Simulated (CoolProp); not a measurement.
A single-stage vapour-compression cycle with the fluid: evaporating at 262.15 K (dew point), condensing at 282.15 K (bubble point), superheat 10 K, subcooling 0 K, compressor efficiency 0.9, no pressure losses. The same conditions are run with several fluids, on thermodynamics alone (safety and materials aside).

Model: reference Helmholtz-energy equation of state of each fluid (R141b: Lemmon 2006; CHF3 (R23): Penoncello 2003; fluoroethane (R161): Wu 2012; R1123: Akasaka 2020; sulfur hexafluoride: Guder 2009; cis-2-butene: Lemmon 2005), in CoolProp.

```csv
fluid,cooling COP,pressure ratio,discharge temperature (K),refrigerating effect (kJ/kg),volumetric capacity (kJ/m³)
R141b,(withheld),2.51,300.7,227,197
CHF3 (R23),8.74,1.73,305.1,(withheld),10000
fluoroethane (R161),10.7,1.95,304.9,364,2470
R1123,10.2,1.81,299.2,163,5270
sulfur hexafluoride,9.74,1.75,292.5,77.9,5450
cis-2-butene,11.0,(withheld),299.8,399,(withheld)
```

Problem. Complete the blanks.

Solution. 
- R141b, cooling COP: 11.1
- CHF3 (R23), refrigerating effect (kJ/kg): 136
- cis-2-butene, pressure ratio: 2.22
- cis-2-butene, volumetric capacity (kJ/m³): 564
